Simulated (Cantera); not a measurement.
Input: 1 mol acetone, 0.025 mol H2O, held at 700 K and 293 Torr.

Method: chemical equilibrium by Gibbs-energy minimisation in Cantera with the NASA 1993 tables (ideal gas, pure condensed phases). Candidate condensed phases: C, C6H6, C7H8, C8H18, H2O; 110 gas species. The feed counts by its element totals alone. Kinetics and transport are ignored.

Base state: CH4 0.319, H2 0.310, H2O 0.309, CO2 0.0558, CO 0.00596 (mole fractions); condensed: C(graphite).

Question: What changes in the equilibrium state with this change: temperature from 700 K to 2773.15 K?

Answer: 
```json
[
 {"species": "H2", "before": "0.310", "after": "0.643"},
 {"species": "CO", "before": "0.00596", "after": "0.241"},
 {"species": "H", "before": "<1e-9", "after": "0.0955"},
 {"species": "CH4", "before": "0.319", "after": "1.64e-5"},
 {"species": "H2O", "before": "0.309", "after": "8.02e-7"},
 {"species": "C2H2 (acetylene)", "before": "<1e-9", "after": "0.0196"},
 {"species": "CO2", "before": "0.0558", "after": "4.35e-8"},
 {"species": "C2H", "before": "<1e-9", "after": "0.000351"},
 {"species": "C4H2", "before": "<1e-9", "after": "0.000248"},
 {"species": "C3", "before": "<1e-9", "after": "5.80e-5"},
 {"species": "C(graphite), mol", "before": "2.08", "after": "1.80"}
]
```

Question: What changes in the equilibrium state with this change: acetone replaced by C2H4?

Answer: 
```json
[
 {"species": "CH4", "before": "0.319", "after": "0.567"},
 {"species": "H2", "before": "0.310", "after": "0.414"},
 {"species": "H2O", "before": "0.309", "after": "0.0188"},
 {"species": "CO2", "before": "0.0558", "after": "0.000117"},
 {"species": "CO", "before": "0.00596", "after": "0.000273"},
 {"species": "C(graphite), mol", "before": "2.08", "after": "1.27"}
]
```
